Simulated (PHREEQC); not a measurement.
Part of a PHREEQC output (ion-association model, wateq4f.dat) (species under 1e-09 mol/kgw left out):

```
Initial solution 1.

-----------------------------Solution composition------------------------------

	Elements           Molality       Moles

	B                 3.860e-06   3.860e-06
	Ca                1.910e-03   1.910e-03
	Cl                6.190e-04   6.190e-04
	Cu(2)             6.170e-06   6.170e-06
	F                 6.200e-06   6.200e-06
	K                 1.110e-04   1.110e-04
	Mg                7.400e-04   7.400e-04
	Mn(2)             1.520e-04   1.520e-04
	Na                1.887e-03   1.887e-03  Charge balance
	Pb                6.050e-05   6.050e-05
	S(6)              5.990e-03   5.990e-03

----------------------------Description of solution----------------------------

                                       pH  =   2.460
                                       pe  =  10.700
                        Activity of water  =   1.000
                 Ionic strength (mol/kgw)  =   1.652e-02
                       Mass of water (kg)  =   1.000e+00
                 Total alkalinity (eq/kg)  =  -4.870e-03
                       Temperature (°C)  =  25.00
                  Electrical balance (eq)  =   6.939e-18
 Percent error, 100*(Cat-|An|)/(Cat+|An|)  =   0.00
                               Iterations  =   7
                                  Total H  = 1.110173e+02
                                  Total O  = 5.553019e+01

----------------------------Distribution of species----------------------------

                                               Log       Log       Log    mole V
   Species          Molality    Activity  Molality  Activity     Gamma  cm³/mol

   H+              3.868e-03   3.467e-03    -2.412    -2.460    -0.048      0.00
   H2O             5.551e+01   9.998e-01     1.744    -0.000     0.000     18.07
B             3.860e-06
   H3BO3           3.860e-06   3.875e-06    -5.413    -5.412     0.002     (0)
Ca            1.910e-03
   Ca+2            1.447e-03   8.841e-04    -2.840    -3.053    -0.214     (0)
   CaSO4           4.530e-04   4.547e-04    -3.344    -3.342     0.002     (0)
   CaHSO4+         1.050e-05   9.236e-06    -4.979    -5.035    -0.056     (0)
   CaF+            8.490e-09   7.511e-09    -8.071    -8.124    -0.053     (0)
Cl            6.190e-04
   Cl-             6.183e-04   5.424e-04    -3.209    -3.266    -0.057     (0)
   PbCl+           4.685e-07   4.122e-07    -6.329    -6.385    -0.056     (0)
   MnCl+           1.831e-07   1.616e-07    -6.737    -6.791    -0.054     (0)
   CuCl+           4.779e-09   4.200e-09    -8.321    -8.377    -0.056     (0)
Cu(2)         6.170e-06
   Cu+2            4.657e-06   2.877e-06    -5.332    -5.541    -0.209     (0)
   CuSO4           1.508e-06   1.514e-06    -5.822    -5.820     0.002     (0)
   CuCl+           4.779e-09   4.200e-09    -8.321    -8.377    -0.056     (0)
F             6.200e-06
   HF              5.053e-06   5.072e-06    -5.296    -5.295     0.002     (0)
   F-              1.112e-06   9.753e-07    -5.954    -6.011    -0.057     (0)
   MgF+            2.436e-08   2.146e-08    -7.613    -7.668    -0.055     (0)
   CaF+            8.490e-09   7.511e-09    -8.071    -8.124    -0.053     (0)
K             1.110e-04
   K+              1.090e-04   9.566e-05    -3.962    -4.019    -0.057     (0)
   KSO4-           1.959e-06   1.732e-06    -5.708    -5.761    -0.053     (0)
Mg            7.400e-04
   Mg+2            5.395e-04   3.330e-04    -3.268    -3.478    -0.210     (0)
   MgSO4           2.005e-04   2.012e-04    -3.698    -3.696     0.002     (0)
   MgF+            2.436e-08   2.146e-08    -7.613    -7.668    -0.055     (0)
Mn(2)         1.520e-04
   Mn+2            1.184e-04   7.314e-05    -3.927    -4.136    -0.209     (0)
   MnSO4           3.340e-05   3.353e-05    -4.476    -4.475     0.002     (0)
   MnCl+           1.831e-07   1.616e-07    -6.737    -6.791    -0.054     (0)
Na            1.887e-03
   Na+             1.863e-03   1.642e-03    -2.730    -2.785    -0.055     (0)
   NaSO4-          2.398e-05   2.121e-05    -4.620    -4.674    -0.053     (0)
Pb            6.050e-05
   Pb+2            3.184e-05   1.909e-05    -4.497    -4.719    -0.222     (0)
   PbSO4           2.756e-05   2.767e-05    -4.560    -4.558     0.002     (0)
   Pb(SO4)2-2      6.243e-07   3.742e-07    -6.205    -6.427    -0.222     (0)
   PbCl+           4.685e-07   4.122e-07    -6.329    -6.385    -0.056     (0)
S(6)          5.990e-03
   SO4-2           4.250e-03   2.577e-03    -2.372    -2.589    -0.217     (0)
   HSO4-           9.864e-04   8.689e-04    -3.006    -3.061    -0.055     (0)
   CaSO4           4.530e-04   4.547e-04    -3.344    -3.342     0.002     (0)
   MgSO4           2.005e-04   2.012e-04    -3.698    -3.696     0.002     (0)
   MnSO4           3.340e-05   3.353e-05    -4.476    -4.475     0.002     (0)
   PbSO4           2.756e-05   2.767e-05    -4.560    -4.558     0.002     (0)
   NaSO4-          2.398e-05   2.121e-05    -4.620    -4.674    -0.053     (0)
   CaHSO4+         1.050e-05   9.236e-06    -4.979    -5.035    -0.056     (0)
   KSO4-           1.959e-06   1.732e-06    -5.708    -5.761    -0.053     (0)
   CuSO4           1.508e-06   1.514e-06    -5.822    -5.820     0.002     (0)
   Pb(SO4)2-2      6.243e-07   3.742e-07    -6.205    -6.427    -0.222     (0)

------------------------------Saturation indices-------------------------------

  Phase               SI** log IAP   log K(298 K,   1 atm)

  Anglesite         0.48     -7.31   -7.79  PbSO4
  Antlerite       -17.66     -9.37    8.29  Cu3(OH)4SO4
  Atacamite       -14.31     -6.97    7.34  Cu2(OH)3Cl
  Birnessite      -16.50     27.10   43.60  MnO2
  Brochantite     -25.33     -9.99   15.34  Cu4(OH)6SO4
  Brucite         -15.40      1.44   16.84  Mg(OH)2
  Chalcanthite     -5.49     -8.13   -2.64  CuSO4:5H2O
  Cotunnite        -6.48    -11.25   -4.77  PbCl2
  Cu(OH)2          -9.26     -0.62    8.64  Cu(OH)2
  CuF2            -16.94    -17.56   -0.62  CuF2
  CuF2:2H2O       -13.01    -17.56   -4.55  CuF2:2H2O
  CuOCuSO4        -20.28     -8.75   11.53  CuO:CuSO4
  CuSO4           -11.14     -8.13    3.01  CuSO4
  Epsomite         -3.93     -6.07   -2.14  MgSO4:7H2O
  Fluorite         -4.48    -15.08  -10.60  CaF2
  Gypsum           -1.06     -5.64   -4.58  CaSO4:2H2O
  H2(g)           -26.32    -29.47   -3.15  H2
  H2O(g)           -1.51     -0.00    1.51  H2O
  Halite           -7.63     -6.05    1.58  NaCl
  Hausmannite     -32.36     28.67   61.03  Mn3O4
  Langite         -26.78     -9.99   16.79  Cu4(OH)6SO4:H2O
  Larnakite        -6.83     -7.11   -0.28  PbO:PbSO4
  Litharge        -12.52      0.20   12.72  PbO
  Manganite       -11.40     13.94   25.34  MnOOH
  Massicot        -12.71      0.20   12.91  PbO
  Matlockite       -4.57    -14.00   -9.43  PbClF
  Melanothallite  -15.80    -12.07    3.73  CuCl2
  Minium          -46.77     26.92   73.69  Pb3O4
  Mirabilite       -7.05     -8.16   -1.11  Na2SO4:10H2O
  MnCl2:4H2O      -13.38    -10.67    2.71  MnCl2:4H2O
  MnSO4            -9.39     -6.72    2.67  MnSO4
  Nsutite         -15.46     27.10   42.56  MnO2
  O2(g)           -30.55    -33.44   -2.89  O2
  Pb(BO2)2        -18.23    -10.62    7.61  Pb(BO2)2
  Pb(OH)2          -7.95      0.20    8.15  Pb(OH)2
  Pb2O(OH)2       -25.80      0.40   26.20  PbO:Pb(OH)2
  Pb2O3           -34.32     26.72   61.04  Pb2O3
  Pb3O2SO4        -17.31     -6.91   10.40  PbSO4:2PbO
  Pb4(OH)6SO4     -27.81     -6.71   21.10  Pb4(OH)6SO4
  Pb4O3SO4        -28.81     -6.71   22.10  PbSO4:3PbO
  PbF2             -9.30    -16.74   -7.44  PbF2
  PbMetal         -30.39    -26.12    4.27  Pb
  PbO:0.3H2O      -12.78      0.20   12.98  PbO:0.33H2O
  Plattnerite     -22.78     26.52   49.30  PbO2
  Portlandite     -20.93      1.87   22.80  Ca(OH)2
  Pyrochroite     -14.42      0.78   15.20  Mn(OH)2
  Pyrolusite      -14.28     27.10   41.38  MnO2
  Tenorite         -8.24     -0.62    7.62  CuO
  Thenardite       -7.98     -8.16   -0.18  Na2SO4

**For a gas, SI = log10(fugacity). Fugacity = pressure * phi / 1 atm.
  For ideal gases, phi = 1.
```

What share of the Na does its main species hold, and what mean charge does dissolved Na carry?

Na+ holds 99 % of the Na; over all its species the charge per Na is 0.97.

No solid was allowed to form. The solution is supersaturated, for example in Anglesite, so a real one may precipitate; this is no full list. Complexes and solids missing from the database can't appear. Real BF4- forms and hydrolyses slowly; the run takes it at equilibrium. Rows of some solids may be left out of the saturation table.
